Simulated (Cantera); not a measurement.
**Stirred combustor or abatement burner**

A perfectly stirred reactor is fed with C2H6 : O2 : N2 = 1 : 4.55 : 17.1 (molar parts), at 5.60 bar; it is adiabatic with a 525 K inlet, and is followed from long to short residence time, starting on the burning branch (τ in s: 0.31, 0.095, 0.029, 0.0088, 0.0027, 0.00081, 0.00025, 7.5e-05, 2.3e-05).

Detailed kinetics in Cantera: GRI-Mech 3.0 (53 species, 325 reactions).

```
τ (s)    T (K)    x C2H6    x O2    x NO2       x H  x H2O     x OH
-------  -----  --------  ------  -------  --------  -----  -------
0.31      2154   3.06e-8  0.0438  4.08e-6   2.81e-5  0.128  0.00207
0.095     2155   9.71e-8  0.0445  2.28e-6   3.05e-5  0.128  0.00213
0.029     2155   3.06e-7  0.0449  1.10e-6   3.68e-5  0.128  0.00226
0.0088    2150   9.35e-7  0.0453  5.71e-7   5.67e-5  0.128  0.00256
0.0027    2137   2.64e-6  0.0458  3.63e-7  0.000118  0.127  0.00316
0.00081   2110   7.13e-6  0.0468  2.36e-7  0.000294  0.126  0.00410
0.00025   2063   1.86e-5  0.0489  1.38e-7  0.000696  0.123  0.00508
7.5e-5    1983   5.38e-5  0.0532  7.31e-8   0.00142  0.120  0.00563
2.3e-5    1806  0.000302  0.0674  2.35e-8   0.00161  0.116  0.00354
```
x: mole fraction; the columns are a selection and need not sum to one.
